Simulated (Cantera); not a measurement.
A perfectly stirred reactor is fed with CH4 : H2O = 1 : 0.6 (molar parts), at 0.148 atm; it is held at 1775 K, and followed from long to short residence time.

Detailed kinetics in Cantera: GRI-Mech 3.0 (53 species, 325 reactions). GRI-Mech 3.0 stops at C3 and has no aromatics, soot or wall deposition, so with more carbon than oxygen in the feed, carbon stays in small species such as C2H2 where larger ones or solid carbon would form.

One state of this run: x CH4 = 0.215; x H2O = 0.274; x CO2 = 0.000358; x H2O2 = 2.52e-12; x CH2CO = 8.83e-5; x C2H4 = 0.00483. x: mole fraction; the columns are a selection and need not sum to one.

Which value of τ (s) does it belong to?
A) 0.26
B) 0.015
C) 0.54
D) 2.3

B, 0.015
